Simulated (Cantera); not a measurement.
Source: NASA polynomial tables (part measured, part estimated), evaluated in Cantera. Values are per mole of reaction as written; species without (g) are pure solids or liquids, kept so even where they would boil at 1 bar.

2 TiCl3(g) → Cl2(g) + 2 TiCl2, with ΔH° = 47.7 kJ and ΔS° = -235.8 J/K at 300 K.

**Question.** How far is the shortcut ΔG° ≈ ΔH°(300 K) − T·ΔS°(300 K) from the full temperature-dependent value at 498, 548, 598, 648, 698, 748, 798, 848 K?

**Answer.** 
```csv
T (K),shortcut (kJ),full (kJ),difference (kJ),difference in log10 K
498,165.2,163.7,1.4,-0.15
548,177.0,174.8,2.1,-0.20
598,188.8,185.8,3.0,-0.26
648,200.6,196.6,3.9,-0.32
698,212.3,207.4,5.0,-0.37
748,224.1,218.0,6.1,-0.43
798,235.9,228.5,7.4,-0.48
848,247.7,239.0,8.7,-0.54
```
The shortcut ignores the heat-capacity change of the reaction.
